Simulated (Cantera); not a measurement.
What does this Cantera script print?

```python
import numpy as np
import cantera as ct

gas_names = """
    C CH CH2 CH3 CH2OH CH3O CH4 CH3OH CN CO CO2 COOH C2 C2H CHCO,ketyl C2H2,acetylene C2H2,vinylidene
    CH2CO,ketene C2H3,vinyl CH3CN CH3CO,acetyl C2H4 C2H4O,ethylen CH3CHO,ethanal CH3COOH (HCOOH)2 C2H5
    C2H6 CH3OCH3 C2H5OH CCN CNC C2N2 C2O C3 C3H3,propargyl C3H4,allene C3H4,propyne C3H4,cyclo-
    C3H5,allyl C3H6,propylene C3H6,cyclo- C3H6O C3H7,n-propyl C3H7,i-propyl C3H8 C3H8O,1propanol
    C3H8O,2propanol C3O2 C4 C4H2 C4H4,1,3-cyclo- C4H6,butadiene C4H6,2-butyne C4H6,cyclo- C4H8,1-butene
    C4H8,cis2-buten C4H8,tr2-butene C4H8,isobutene C4H8,cyclo- (CH3COOH)2 C4H9,n-butyl C4H9,i-butyl
    C4H9,s-butyl C4H9,t-butyl C4H10,isobutane C4H10,n-butane C4N2 C5 C5H6,1,3cyclo- C5H8,cyclo-
    C5H10,1-pentene C5H10,cyclo- C5H11,pentyl C5H11,t-pentyl C5H12,n-pentane C5H12,i-pentane
    CH3C(CH3)2CH3 C6H2 C6H5,phenyl C6H5O,phenoxy C6H6 C6H5OH,phenol C6H10,cyclo- C6H12,1-hexene
    C6H12,cyclo- C6H13,n-hexyl C7H7,benzyl C7H8 C7H8O,cresol C7H14,1-heptene C7H15,n-heptyl
    C7H16,n-heptane C8H8,styrene C8H10,ethylbenz C8H16,1-octene C8H17,n-octyl C8H18,isooctane
    C8H18,n-octane C9H19,n-nonyl C10H8,naphthale C10H21,n-decyl C12H9,o-bipheny C12H10,bipheny H HCN HCO
    HCCN HNC HNCO HNO HNO2 HNO3 HO2 H2 HCHO,formaldehy HCOOH H2O H2O2 N NCO NH NH2 NH3 NH2OH NO NO2 NO3
    N2 N2H2 N2H4 N2O O OH O2 O3 Ti TiO TiO2
""".split()
cond_names = """
    C(gr) C6H6(L) C7H8(L) C8H18(L),n-octa H2O(s) H2O(L) Ti(a) Ti(b) Ti(L) TiC(s) TiC(L) TiN(s) TiN(L)
    TiO(a) TiO(b) TiO(L) TiO2(ru) TiO2(L) Ti2O3(a) Ti2O3(b) Ti2O3(L) Ti3O5(a) Ti3O5(b) Ti3O5(L) Ti4O7(s)
    Ti4O7(L)
""".split()


def load(file, names, dense=False):
    # The tables refer to 1 bar. Condensed volumes are neglected.
    table = {s.name: s for s in ct.Species.list_from_file(file)}
    out = []
    for n in names:
        d = dict(table[n].input_data)
        d["thermo"] = dict(d["thermo"], **{"reference-pressure": 1e5})
        if dense:
            d["equation-of-state"] = {"model": "constant-volume", "density": "1e6 g/cm^3"}
        out.append(ct.Species.from_dict(d))
    return out


gas = ct.Solution(thermo="ideal-gas", species=load("nasa_gas.yaml", gas_names))
cond = {s.name: ct.Solution(thermo="fixed-stoichiometry", species=[s], name=s.name)
        for s in load("nasa_condensed.yaml", cond_names, dense=True)}
atoms = {
    'Ti': {'Ti': 1},
    'CO2': {'C': 1, 'O': 2},
    'N2': {'N': 2},
    'H2O': {'H': 2, 'O': 1},
}
top_T = {'C(gr)': 4500}  # K; cautious upper limits of use, not melting points


def equilibrate(T, P, feed):
    n = {}
    for name, mol in feed.items():
        for a, k in atoms[name].items():
            n[a] = n.get(a, 0.0) + k * mol
    gas.TPX = T, P, n
    mass = sum(n.values()) * gas.mean_molecular_weight
    gas.equilibrate("TP")
    valid = [c for c in cond.values() if c.min_temp <= T <= top_T.get(c.name, c.max_temp)]
    mix = ct.Mixture([(gas, mass / gas.mean_molecular_weight)] + [(c, 0.0) for c in valid])
    mix.T, mix.P = T, P
    mix.equilibrate("TP", solver="gibbs", rtol=1e-10, max_steps=50000)
    return mix


results = []
feed = {'Ti': 1, 'CO2': 0.24, 'N2': 43, 'H2O': 0.64}  # mol
T = 1648  # K
for P in [10, 61, 370, 2200, 13000, 82000, 500000, 3000000]:
    mix = equilibrate(T, P, feed)
    results.append((T, P, feed, dict(zip(mix.species_names, mix.species_moles))))

top = {s: max(r[3][s] / sum(r[3][g] for g in gas_names) for r in results) for s in gas_names}
cols = sorted((s for s in top if top[s] > 1e-05), key=lambda s: -top[s])[:9]
seen = [c for c in cond_names if any(r[3].get(c, 0) > 1e-12 for r in results)]
print("log10 of partial pressures in bar; condensed amounts in mol")
print(f"{'P/Pa':>10s}" + "".join(f"{s[:9]:>10s}" for s in cols + seen))
for T, P, feed, n in results:
    ng = sum(n[g] for g in gas_names)
    print(f"{P:10.4g}" + "".join(f"{np.log10(max(n[s] / ng * P / 1e5, 1e-99)):10.3f}" for s in cols)
          + "".join(f"{n.get(c, 0):10.4g}" for c in seen))
```

Result:

```
log10 of partial pressures in bar; condensed amounts in mol
      P/Pa        N2        H2        CO         H       H2O       CO2    TiN(s)  Ti2O3(b)  Ti3O5(b)
        10    -4.009    -5.850    -6.260    -6.976    -9.764   -10.679    0.4134    0.2933         0
        61    -3.224    -5.055    -5.475    -6.578    -8.707    -9.632    0.4134    0.2933         0
       370    -2.441    -4.269    -4.692    -6.185    -7.659    -8.588    0.4135    0.2932         0
      2200    -1.666    -3.493    -3.918    -5.797    -6.625    -7.556    0.4137    0.2932         0
   1.3e+04    -0.895    -2.721    -3.146    -5.411    -5.619    -6.549    0.4725         0    0.1758
   8.2e+04    -0.095    -1.921    -2.346    -5.011    -4.579    -5.510    0.4729         0    0.1757
     5e+05     0.690    -1.137    -1.561    -4.619    -3.559    -4.489    0.4736         0    0.1755
     3e+06     1.468    -0.360    -0.784    -4.230    -2.548    -3.478    0.4746         0    0.1751
```

Cantera equilibrium calculation (NASA polynomials, part measured and part estimated; ideal gas, pure solids and liquids). Mutual solubility and eutectic melting of coexisting phases are not modelled. TiN: taken at fixed stoichiometry.
